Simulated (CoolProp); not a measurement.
A single-stage vapour-compression cycle with CHF3 (R23): evaporating at 257.15 K (dew point), condensing at 285.15 K (bubble point), superheat 10 K, subcooling 2 K, compressor efficiency 0.85, no pressure losses. Each further row changes one setting.

Values from CoolProp's reference Helmholtz-energy equation of state, Penoncello 2003.

```json
[
 {"case": "as stated", "cooling COP": "5.63", "pressure ratio": "2.16", "discharge temperature (K)": "314.7", "refrigerating effect (kJ/kg)": "134", "volumetric capacity (kJ/m³)": "8410"},
 {"case": "evaporating temperature 262.15 K", "cooling COP": "7.13", "pressure ratio": "1.86", "discharge temperature (K)": "310.8", "refrigerating effect (kJ/kg)": "134", "volumetric capacity (kJ/m³)": "9890"},
 {"case": "condensing temperature 280.15 K", "cooling COP": "7.28", "pressure ratio": "1.90", "discharge temperature (K)": "306.3", "refrigerating effect (kJ/kg)": "143", "volumetric capacity (kJ/m³)": "9010"},
 {"case": "subcooling 7 K", "cooling COP": "6.06", "pressure ratio": "2.16", "discharge temperature (K)": "314.7", "refrigerating effect (kJ/kg)": "144", "volumetric capacity (kJ/m³)": "9060"},
 {"case": "superheat 20 K", "cooling COP": "5.59", "pressure ratio": "2.16", "discharge temperature (K)": "325.5", "refrigerating effect (kJ/kg)": "144", "volumetric capacity (kJ/m³)": "8380"},
 {"case": "compressor efficiency 0.75", "cooling COP": "4.96", "pressure ratio": "2.16", "discharge temperature (K)": "317.4", "refrigerating effect (kJ/kg)": "134", "volumetric capacity (kJ/m³)": "8410"}
]
```
